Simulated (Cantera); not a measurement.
Standard-state values (1 bar) from the NASA 1993 polynomials, evaluated with Cantera. Values are per mole of reaction as written; species without (g) are pure solids or liquids, kept so even where they would boil at 1 bar.

6 HBO2(g) + N2(g) + 3 B2O2(g) → 6 B2O3 + 2 NH3(g)

| T (K) | ΔH° (kJ) | ΔS° (J/K) | ΔG° (kJ) | log10 K |
|---|---|---|---|---|
| 1248 | -2695.2 | -1265.3 | -1116.1 | 46.71 |
| 1298 | -2685.0 | -1257.3 | -1053.0 | 42.38 |
| 1348 | -2675.0 | -1249.7 | -990.3 | 38.38 |
| 1398 | ? | ? | ? | ? |
| 1448 | -2655.4 | -1235.7 | -866.1 | 31.24 |
| 1498 | -2645.9 | -1229.2 | -804.5 | 28.05 |
| 1548 | -2636.4 | -1223.0 | -743.2 | 25.08 |
| 1598 | ? | ? | ? | ? |
| 1648 | -2617.9 | -1211.5 | -621.4 | 19.70 |
| 1698 | ? | ? | ? | ? |
| 1748 | -2599.8 | -1200.8 | -500.8 | 14.97 |

Task: Some entries are withheld; supply them.

Result: 
- 1398, ΔH° (kJ): -2665.1
- 1398, ΔS° (J/K): -1242.6
- 1398, ΔG° (kJ): -928.0
- 1398, log10 K: 34.67
- 1598, ΔH° (kJ): -2627.1
- 1598, ΔS° (J/K): -1217.1
- 1598, ΔG° (kJ): -682.2
- 1598, log10 K: 22.30
- 1698, ΔH° (kJ): -2608.8
- 1698, ΔS° (J/K): -1206.0
- 1698, ΔG° (kJ): -561.0
- 1698, log10 K: 17.26
